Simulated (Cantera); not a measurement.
What does this Cantera script print?

```python
import numpy as np
import cantera as ct

gas_names = """
    C CCL CCL2 CCL3 CCL4 CH CHCL CHCL3 CH2 CH2CL2 CH3 CH3CL CH4 C2 C2CL2 C2CL4 C2CL6 C2H C2HCL
    C2H2,acetylene C2H2,vinylidene C2H3,vinyl C2H4 C2H5 C2H6 C3 C3H3,propargyl C3H4,allene C3H4,propyne
    C3H4,cyclo- C3H5,allyl C3H6,propylene C3H6,cyclo- C3H7,n-propyl C3H7,i-propyl C3H8 C4 C4H2
    C4H4,1,3-cyclo- C4H6,butadiene C4H6,2-butyne C4H6,cyclo- C4H8,1-butene C4H8,cis2-buten
    C4H8,tr2-butene C4H8,isobutene C4H8,cyclo- C4H9,n-butyl C4H9,i-butyl C4H9,s-butyl C4H9,t-butyl
    C4H10,isobutane C4H10,n-butane C5 C5H6,1,3cyclo- C5H8,cyclo- C5H10,1-pentene C5H10,cyclo-
    C5H11,pentyl C5H11,t-pentyl C5H12,n-pentane C5H12,i-pentane CH3C(CH3)2CH3 C6H2 C6H5,phenyl C6H6
    C6H10,cyclo- C6H12,1-hexene C6H12,cyclo- C6H13,n-hexyl C7H7,benzyl C7H8 C7H14,1-heptene
    C7H15,n-heptyl C7H16,n-heptane C8H8,styrene C8H10,ethylbenz C8H16,1-octene C8H17,n-octyl
    C8H18,isooctane C8H18,n-octane C9H19,n-nonyl C10H8,naphthale C10H21,n-decyl C12H9,o-bipheny
    C12H10,bipheny CL CL2 H HCL H2 Si SiC SiC2 SiC4H12 SiCL SiCL2 SiCL3 SiCL4 SiH SiHCL3 SiH2 SiH2CL2
    SiH3 SiH3CL SiH4 Si2 Si2C Si3
""".split()
cond_names = """
    C(gr) C6H6(L) C7H8(L) C8H18(L),n-octa Si(cr) Si(L) SiC(b)
""".split()


def load(file, names, dense=False):
    # The tables refer to 1 bar. Condensed volumes are neglected.
    table = {s.name: s for s in ct.Species.list_from_file(file)}
    out = []
    for n in names:
        d = dict(table[n].input_data)
        d["thermo"] = dict(d["thermo"], **{"reference-pressure": 1e5})
        if dense:
            d["equation-of-state"] = {"model": "constant-volume", "density": "1e6 g/cm^3"}
        out.append(ct.Species.from_dict(d))
    return out


gas = ct.Solution(thermo="ideal-gas", species=load("nasa_gas.yaml", gas_names))
cond = {s.name: ct.Solution(thermo="fixed-stoichiometry", species=[s], name=s.name)
        for s in load("nasa_condensed.yaml", cond_names, dense=True)}
atoms = {
    'SiH2Cl2': {'Si': 1, 'H': 2, 'CL': 2},
    'C3H8': {'C': 3, 'H': 8},
    'H2': {'H': 2},
    'HCl': {'H': 1, 'CL': 1},
}
top_T = {'C(gr)': 4500, 'SiC(b)': 3050}  # K; cautious upper limits of use, not melting points


def equilibrate(T, P, feed):
    n = {}
    for name, mol in feed.items():
        for a, k in atoms[name].items():
            n[a] = n.get(a, 0.0) + k * mol
    gas.TPX = T, P, n
    mass = sum(n.values()) * gas.mean_molecular_weight
    gas.equilibrate("TP")
    valid = [c for c in cond.values() if c.min_temp <= T <= top_T.get(c.name, c.max_temp)]
    mix = ct.Mixture([(gas, mass / gas.mean_molecular_weight)] + [(c, 0.0) for c in valid])
    mix.T, mix.P = T, P
    mix.equilibrate("TP", solver="vcs", rtol=1e-11, max_steps=5000)
    return mix


results = []
feed = {'SiH2Cl2': 1, 'C3H8': 0.011, 'H2': 41, 'HCl': 0.17}  # mol
T = 973.15  # K
P = 110  # Pa
mix = equilibrate(T, P, feed)
results.append((T, P, feed, dict(zip(mix.species_names, mix.species_moles))))
print(gas.report(threshold=1e-05))
for i in range(1, mix.n_phases):
    print(f"{mix.phase(i).name:16s} {mix.phase_moles(i):12.5e} mol")
```

It prints:

```
       temperature   973.15 K
          pressure   110 Pa
           density   5.4074e-05 kg/m^3
  mean mol. weight   3.9775 kg/kmol
   phase of matter   gas

                          1 kg             1 kmol
                     ---------------   ---------------
          enthalpy         3.475e+06        1.3822e+07  J
   internal energy        1.4407e+06        5.7305e+06  J
           entropy             57013        2.2677e+05  J/K
    Gibbs function       -5.2007e+07       -2.0686e+08  J
 heat capacity c_p            7712.7             30677  J/K
 heat capacity c_v            5622.3             22363  J/K

                      mass frac. Y      mole frac. X     chem. pot. / RT
                     ---------------   ---------------   ---------------
               HCL           0.22315          0.024345           -46.146
                H2           0.49075           0.96823           -24.283
             SiCL2          0.024495        0.00098429           -71.616
             SiCL3          0.013879        0.00041064           -105.62
             SiCL4           0.20967          0.004909           -139.62
            SiHCL3          0.037408         0.0010986           -117.76
           SiH2CL2        0.00065218        2.5684e-05           -95.899
     [ +102 minor]        2.7184e-06        2.2547e-07

C(gr)             0.00000e+00 mol
Si(cr)            6.47986e-01 mol
SiC(b)            3.29983e-02 mol
```

Cantera equilibrium calculation (NASA polynomials, part measured and part estimated; ideal gas, pure solids and liquids). The tables' values for SiCl3 are old estimates; treat these amounts as uncertain.
